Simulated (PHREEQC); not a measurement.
Part of a PHREEQC output (ion-association model, wateq4f.dat) (species under 1e-09 mol/kgw left out):

```
Initial solution 1.

-----------------------------Solution composition------------------------------

	Elements           Molality       Moles

	C(4)              3.500e-03   3.500e-03
	Cl                7.600e-05   7.600e-05
	Cs                1.300e-02   1.300e-02
	Tma               7.600e-05   7.600e-05

----------------------------Description of solution----------------------------

                                       pH  =  11.728      Charge balance
                                       pe  =   4.000
                        Activity of water  =   1.000
                 Ionic strength (mol/kgw)  =   1.648e-02
                       Mass of water (kg)  =   1.000e+00
                 Total alkalinity (eq/kg)  =   1.300e-02
                       Total CO2 (mol/kg)  =   3.500e-03
                       Temperature (°C)  =  25.00
                  Electrical balance (eq)  =  -1.004e-11
 Percent error, 100*(Cat-|An|)/(Cat+|An|)  =  -0.00
                               Iterations  =   8
                                  Total H  = 1.110186e+02
                                  Total O  = 5.552281e+01

----------------------------Distribution of species----------------------------

                                               Log       Log       Log    mole V
   Species          Molality    Activity  Molality  Activity     Gamma  cm³/mol

   OH-             6.094e-03   5.344e-03    -2.215    -2.272    -0.057     (0)
   H2O             5.551e+01   9.996e-01     1.744    -0.000     0.000     18.07
C(4)          3.500e-03
   CO3-2           3.406e-03   2.084e-03    -2.468    -2.681    -0.213     (0)
   HCO3-           9.409e-05   8.322e-05    -4.026    -4.080    -0.053     (0)
Cl            7.600e-05
   Cl-             7.600e-05   6.668e-05    -4.119    -4.176    -0.057     (0)
Cs            1.300e-02
   Cs+             1.300e-02   1.144e-02    -1.886    -1.942    -0.056     (0)
Tma           7.600e-05
   Tma+            7.600e-05   6.680e-05    -4.119    -4.175    -0.056     (0)

------------------------------Saturation indices-------------------------------

  Phase               SI** log IAP   log K(298 K,   1 atm)

  CO2(g)           -7.99     -9.46   -1.47  CO2
  H2(g)           -31.46    -34.61   -3.15  H2
  H2O(g)           -1.51     -0.00    1.51  H2O
  O2(g)           -20.28    -23.17   -2.89  O2

**For a gas, SI = log10(fugacity). Fugacity = pressure * phi / 1 atm.
  For ideal gases, phi = 1.
```

**Question.** What share of the C does its main species hold, and what mean charge does dissolved C carry?

**Answer.** CO3-2 holds 97 % of the C; over all its species the charge per C is -1.97.

Precipitation was switched off in this run. (CH3)4N+ isn't in the database: it is added as a free cation with an ion size of 4 Å. Rows of some solids may be left out of the saturation table. The pe isn't typed and stays at its default of 4, so the indices of metals, sulfur and redox gases mean little.
